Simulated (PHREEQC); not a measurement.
Part of a PHREEQC output (ion-association model, phreeqc.dat) (species under 1e-09 mol/kgw left out):

```
Initial solution 1.

-----------------------------Solution composition------------------------------

	Elements           Molality       Moles

	Cl                2.400e-04   2.400e-04
	Na                7.600e-03   7.600e-03
	S(-2)             3.200e-03   3.200e-03
	Zn                1.200e-04   1.200e-04

----------------------------Description of solution----------------------------

                                       pH  =  11.581      Charge balance
                                       pe  =   4.000
    Specific Conductance (µS/cm,  25°C)  = 1345
                        Density (g/cm³)  =   0.99738
                               Volume (L)  =   1.00300
                        Activity of water  =   1.000
                 Ionic strength (mol/kgw)  =   7.768e-03
                       Mass of water (kg)  =   1.000e+00
                 Total alkalinity (eq/kg)  =   7.600e-03
                       Temperature (°C)  =  25.00
                  Electrical balance (eq)  =  -1.475e-13
 Percent error, 100*(Cat-|An|)/(Cat+|An|)  =  -0.00
                               Iterations  =   7
                                  Total H  = 1.110197e+02
                                  Total O  = 5.551045e+01

----------------------------Distribution of species----------------------------

                                               Log       Log       Log    mole V
   Species          Molality    Activity  Molality  Activity     Gamma  cm³/mol

   OH-             4.232e-03   3.853e-03    -2.373    -2.414    -0.041     -4.05
   H2O             5.551e+01   9.997e-01     1.744    -0.000     0.000     18.07
Cl            2.400e-04
   Cl-             2.400e-04   2.186e-04    -3.620    -3.660    -0.041     18.13
Na            7.600e-03
   Na+             7.600e-03   6.938e-03    -2.119    -2.159    -0.040     -1.40
S(-2)         3.200e-03
   HS-             2.788e-03   2.538e-03    -2.555    -2.596    -0.041     20.66
   S-2             1.676e-04   1.167e-04    -3.776    -3.933    -0.157     (0)
   Zn(HS)2         1.153e-04   1.155e-04    -3.938    -3.938     0.001     (0)
   Zn(HS)3-        4.646e-06   4.236e-06    -5.333    -5.373    -0.040     (0)
   H2S             5.818e-08   5.828e-08    -7.235    -7.234     0.001     37.16
Zn            1.200e-04
   Zn(HS)2         1.153e-04   1.155e-04    -3.938    -3.938     0.001     (0)
   Zn(HS)3-        4.646e-06   4.236e-06    -5.333    -5.373    -0.040     (0)
   Zn(OH)3-        4.957e-08   4.519e-08    -7.305    -7.345    -0.040     (0)
   Zn(OH)2         3.748e-08   3.755e-08    -7.426    -7.425     0.001     (0)
   Zn(OH)4-2       3.945e-09   2.726e-09    -8.404    -8.564    -0.160     (0)

------------------------------Saturation indices-------------------------------

  Phase               SI** log IAP   log K(298 K,   1 atm)

  H2(g)           -31.21    -34.31   -3.10  H2
  H2O(g)           -1.50     -0.00    1.50  H2O
  H2S(g)           -6.18    -14.18   -7.99  H2S
  Halite           -7.39     -5.82    1.57  NaCl
  O2(g)           -20.87    -23.76   -2.89  O2
  Sphalerite        6.92     -4.70  -11.62  ZnS
  Sulfur           19.04     23.93    4.88  S
  Zn(OH)2(e)       -2.03      9.47   11.50  Zn(OH)2

**For a gas, SI = log10(fugacity). Fugacity = pressure * phi / 1 atm.
  For ideal gases, phi = 1.
```

**Question.** What share of the Zn does its main species hold, and what mean charge does dissolved Zn carry?

**Answer.** Zn(HS)2 holds 96 % of the Zn; over all its species the charge per Zn is -0.04.

This is a speciation only: nothing precipitates in the calculation. Saturation is exceeded, for instance for Sphalerite (slow to form); the values hold only as long as no solid forms. Species that the database lacks are ignored. The database's pK near 12.9 for HS-/S-2 is now thought far too low, so its S-2 is overstated. Rows of some solids may be left out of the saturation table. The pe isn't typed and stays at its default of 4, so the indices of metals, sulfur and redox gases mean little.
